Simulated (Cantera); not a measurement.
Standard-state values (1 bar) from the NASA 1993 polynomials, evaluated with Cantera. Values are per mole of reaction as written; species without (g) are pure solids or liquids, kept so even where they would boil at 1 bar. TiN: taken at fixed stoichiometry.

Task: Between 300 and 2750 K, where is each reaction favourable under standard conditions?
- Ti2O3 + 3 O(g) + 2 NH3(g) ⇌ 2 TiN + 6 OH(g)
- 4 TiO2 + N2(g) ⇌ 2 Ti2O3 + 2 NO(g)

Result: 
- Ti2O3 + 3 O(g) + 2 NH3(g) ⇌ 2 TiN + 6 OH(g): ΔG° is 361 kJ at 300 K and -77 kJ at 2750 K; it changes sign between 300 and 2650 K. ΔH° is 256 kJ and ΔS° 121 J/K at 2750 K.
- 4 TiO2 + N2(g) ⇌ 2 Ti2O3 + 2 NO(g): ΔG° is 865 kJ at 300 K and 341 kJ at 2750 K; it stays positive (K < 1). ΔH° is 882 kJ and ΔS° 197 J/K at 2750 K.
